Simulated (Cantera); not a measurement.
Cantera with NASA thermochemical tables; ideal gases at 1 bar, condensed phases pure. Values are per mole of reaction as written; species without (g) are pure solids or liquids, kept so even where they would boil at 1 bar. The tables hold silica as quartz up to 1696 K and as liquid above; real silica melts near 1996 K as cristobalite.

2 SiH2Cl2(g) + 3 O2(g) → SiCl4(g) + SiO2 + 4 OH(g)

```
T (K)  ΔH° (kJ)  ΔS° (J/K)  ΔG° (kJ)  log10 K  condensed phases
-----  --------  ---------  --------  -------  ----------------
1725     -749.7      -44.1    -673.7    20.40   SiO2(condensed)
1825        [?]        [?]       [?]      [?]   SiO2(condensed)
1925        [?]        [?]       [?]      [?]   SiO2(condensed)
2025        [?]        [?]       [?]      [?]           SiO2(l)
2125        [?]        [?]       [?]      [?]           SiO2(l)
```

Task: Fill in the missing entries.

Result: 
- 1825, ΔH° (kJ): -748.6
- 1825, ΔS° (J/K): -43.4
- 1825, ΔG° (kJ): -669.4
- 1825, log10 K: 19.16
- 1925, ΔH° (kJ): -747.4
- 1925, ΔS° (J/K): -42.8
- 1925, ΔG° (kJ): -665.1
- 1925, log10 K: 18.05
- 2025, ΔH° (kJ): -746.4
- 2025, ΔS° (J/K): -42.3
- 2025, ΔG° (kJ): -660.8
- 2025, log10 K: 17.04
- 2125, ΔH° (kJ): -745.3
- 2125, ΔS° (J/K): -41.8
- 2125, ΔG° (kJ): -656.6
- 2125, log10 K: 16.14
